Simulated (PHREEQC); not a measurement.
Part of a PHREEQC output (ion-association model, wateq4f.dat) (species under 1e-09 mol/kgw left out):

```
Initial solution 1.

-----------------------------Solution composition------------------------------

	Elements           Molality       Moles

	C(4)              1.500e-03   1.500e-03
	Na                1.500e-03   1.500e-03
	Se(6)             5.300e-04   5.300e-04

----------------------------Description of solution----------------------------

                                       pH  =   5.950      Charge balance
                                       pe  =   4.000
                        Activity of water  =   1.000
                 Ionic strength (mol/kgw)  =   2.031e-03
                       Mass of water (kg)  =   1.000e+00
                 Total alkalinity (eq/kg)  =   4.400e-04
                       Total CO2 (mol/kg)  =   1.500e-03
                       Temperature (°C)  =  25.00
                  Electrical balance (eq)  =  -3.253e-18
 Percent error, 100*(Cat-|An|)/(Cat+|An|)  =  -0.00
                               Iterations  =   7
                                  Total H  = 1.110129e+02
                                  Total O  = 5.551178e+01

----------------------------Distribution of species----------------------------

                                               Log       Log       Log    mole V
   Species          Molality    Activity  Molality  Activity     Gamma  cm³/mol

   H+              1.176e-06   1.122e-06    -5.930    -5.950    -0.020      0.00
   OH-             9.378e-09   8.918e-09    -8.028    -8.050    -0.022     (0)
   H2O             5.551e+01   9.999e-01     1.744    -0.000     0.000     18.07
C(4)          1.500e-03
   CO2             1.059e-03   1.059e-03    -2.975    -2.975     0.000     (0)
   HCO3-           4.408e-04   4.197e-04    -3.356    -3.377    -0.021     (0)
   NaHCO3          3.367e-07   3.368e-07    -6.473    -6.473     0.000     (0)
   CO3-2           2.133e-08   1.754e-08    -7.671    -7.756    -0.085     (0)
Na            1.500e-03
   Na+             1.500e-03   1.427e-03    -2.824    -2.846    -0.022     (0)
   NaHCO3          3.367e-07   3.368e-07    -6.473    -6.473     0.000     (0)
Se(6)         5.300e-04
   SeO4-2          5.300e-04   4.340e-04    -3.276    -3.362    -0.087     (0)
   HSeO4-          2.341e-08   2.227e-08    -7.631    -7.652    -0.022     (0)

------------------------------Saturation indices-------------------------------

  Phase               SI** log IAP   log K(298 K,   1 atm)

  CO2(g)           -1.51     -2.97   -1.47  CO2
  H2(g)           -19.90    -23.05   -3.15  H2
  H2O(g)           -1.51     -0.00    1.51  H2O
  Nahcolite        -5.67     -6.22   -0.55  NaHCO3
  Natron          -12.14    -13.45   -1.31  Na2CO3:10H2O
  O2(g)           -43.39    -46.28   -2.89  O2
  Thermonatrite   -13.57    -13.45    0.12  Na2CO3:H2O
  Trona           -18.87    -19.67   -0.80  NaHCO3:Na2CO3:2H2O

**For a gas, SI = log10(fugacity). Fugacity = pressure * phi / 1 atm.
  For ideal gases, phi = 1.
```

**Question.** What share of the C does its main species hold, and what mean charge does dissolved C carry?

**Answer.** CO2 holds 71 % of the C; over all its species the charge per C is -0.29.

Precipitation was switched off in this run. Complexes and solids missing from the database can't appear. Rows of some solids may be left out of the saturation table. The pe isn't typed and stays at its default of 4, so the indices of metals, sulfur and redox gases mean little.
